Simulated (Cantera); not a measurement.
Input: 1 mol SiC, a varied amount of H2O, 31 mol H2, held at 0.00133 bar.

Cantera equilibrium calculation (NASA polynomials, part measured and part estimated; ideal gas, pure solids and liquids). Candidate condensed phases: C, C6H6, C7H8, C8H18, H2O, Si, SiC, SiO2; 123 gas species. Mutual solubility and eutectic melting of coexisting phases are not modelled. The tables hold silica as quartz up to 1696 K and as liquid above; real silica turns to tridymite and cristobalite and melts near 1996 K. The numbers say what is thermodynamically allowed, not how fast it happens.

Stable condensed phases, one row left out:

```
T in K \ n(H2O) in mol
         0.0067   0.01  0.016  0.025  0.038   0.06  0.092   0.14   0.22   0.34
   2273       A      A      A      A      A      A      A      A      A      A
   2173       B      B      B      B      B      B      B      B      B      B
   2073       B      B      B      B      B      B      B      C      C      C
   1873       C      C      C      C      C      C      C      C      C      C
   1773       C      C      C      C      C      C      C      C      C      C
   1673       C      C      C      C      C      C      C      C      C      C
   1573       C      C      C      C      C      C      C      C      C      C
   1473       C      C      C      C      C      C      C      C      C      C
   1373       C      C      C      C      C      C      C      C      C      C
   1273       C      C      C      C      C      D      D      D      D      D
   1173       D      D      D      D      D      D      D      D      D      D
   1073       D      D      D      D      D      D      D      E      E      E
    973       D      D      E      E      E      E      E      E      E      E
```

A: C; B: C + SiC; C: SiC; D: SiC + SiO2; E: C + SiC + SiO2.

Q: Give the row for 1973 K.

A: 0.0067: SiC; 0.01: SiC; 0.016: SiC; 0.025: SiC; 0.038: SiC; 0.06: SiC; 0.092: SiC; 0.14: SiC; 0.22: SiC; 0.34: SiC.
